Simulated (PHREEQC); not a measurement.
Part of a PHREEQC output (ion-association model, phreeqc.dat) (species under 1e-09 mol/kgw left out):

```
Initial solution 1.

-----------------------------Solution composition------------------------------

	Elements           Molality       Moles

	Al                1.900e-04   1.900e-04
	Cl                1.700e-02   1.700e-02
	Mn(2)             1.200e-01   1.200e-01
	S(6)              1.203e-01   1.203e-01

----------------------------Description of solution----------------------------

                                       pH  =   2.219      Charge balance
                                       pe  =   4.000
    Specific Conductance (µS/cm,   5°C)  = 8278
                        Density (g/cm³)  =   1.01713
                               Volume (L)  =   1.00162
                        Activity of water  =   0.996
                 Ionic strength (mol/kgw)  =   3.024e-01
                       Mass of water (kg)  =   1.000e+00
                 Total alkalinity (eq/kg)  =  -1.700e-02
                       Temperature (°C)  =   5.00
                  Electrical balance (eq)  =   1.110e-16
 Percent error, 100*(Cat-|An|)/(Cat+|An|)  =   0.00
                               Iterations  =  12
                                  Total H  = 1.110294e+02
                                  Total O  = 5.598736e+01

----------------------------Distribution of species----------------------------

                                               Log       Log       Log    mole V
   Species          Molality    Activity  Molality  Activity     Gamma  cm³/mol

   H+              7.678e-03   6.041e-03    -2.115    -2.219    -0.104      0.00
   H2O             5.551e+01   9.963e-01     1.744    -0.002     0.000     18.02
Al            1.900e-04
   AlSO4+          1.153e-04   8.153e-05    -3.938    -4.089    -0.151     (0)
   Al(SO4)2-       5.771e-05   4.080e-05    -4.239    -4.389    -0.151     (0)
   Al+3            1.685e-05   1.947e-06    -4.774    -5.711    -0.937    -39.49
   AlHSO4+2        1.290e-07   3.876e-08    -6.890    -7.412    -0.522     (0)
   AlOH+2          2.926e-09   8.192e-10    -8.534    -9.087    -0.553    -26.23
Cl            1.700e-02
   Cl-             1.561e-02   1.081e-02    -1.807    -1.966    -0.160     17.39
   MnCl+           1.379e-03   9.911e-04    -2.860    -3.004    -0.143    -10.45
   MnCl2           4.362e-06   4.677e-06    -5.360    -5.330     0.030    120.14
   MnCl3-          1.937e-08   1.392e-08    -7.713    -7.856    -0.143     44.94
Mn(2)         1.200e-01
   Mn+2            7.526e-02   2.250e-02    -1.123    -1.648    -0.524    -17.95
   MnSO4           4.335e-02   4.648e-02    -1.363    -1.333     0.030     34.89
   MnCl+           1.379e-03   9.911e-04    -2.860    -3.004    -0.143    -10.45
   MnCl2           4.362e-06   4.677e-06    -5.360    -5.330     0.030    120.14
   MnCl3-          1.937e-08   1.392e-08    -7.713    -7.856    -0.143     44.94
S(6)          1.203e-01
   SO4-2           6.738e-02   1.748e-02    -1.171    -1.757    -0.586     11.91
   MnSO4           4.335e-02   4.648e-02    -1.363    -1.333     0.030     34.89
   HSO4-           9.322e-03   6.902e-03    -2.031    -2.161    -0.131     38.61
   AlSO4+          1.153e-04   8.153e-05    -3.938    -4.089    -0.151     (0)
   Al(SO4)2-       5.771e-05   4.080e-05    -4.239    -4.389    -0.151     (0)
   AlHSO4+2        1.290e-07   3.876e-08    -6.890    -7.412    -0.522     (0)

------------------------------Saturation indices-------------------------------

  Phase               SI** log IAP   log K(278 K,   1 atm)

  Al(OH)3(a)      -11.26      0.94   12.20  Al(OH)3
  Gibbsite         -8.37      0.94    9.31  Al(OH)3
  H2(g)           -12.46    -15.50   -3.03  H2
  H2O(g)           -2.06     -0.00    2.06  H2O
  Hausmannite     -45.53     20.80   66.33  Mn3O4
  Manganite       -16.33      9.01   25.34  MnOOH
  O2(g)           -65.60    -68.31   -2.71  O2
  Pyrochroite     -12.41      2.79   15.20  Mn(OH)2
  Pyrolusite      -29.59     15.22   44.81  MnO2:H2O

**For a gas, SI = log10(fugacity). Fugacity = pressure * phi / 1 atm.
  For ideal gases, phi = 1.
```

Task: What share of the S does its main species hold, and what mean charge does dissolved S carry?

Result: SO4-2 holds 56 % of the S; over all its species the charge per S is -1.20.

Precipitation was switched off in this run. Species that the database lacks are ignored. At this temperature some constants are extrapolated from 25 °C, and those without enthalpy data are left unchanged. Rows of some solids may be left out of the saturation table. The pe isn't typed and stays at its default of 4, so the indices of metals, sulfur and redox gases mean little. Solids whose constants lack an enthalpy keep their 25 °C log K in the table.
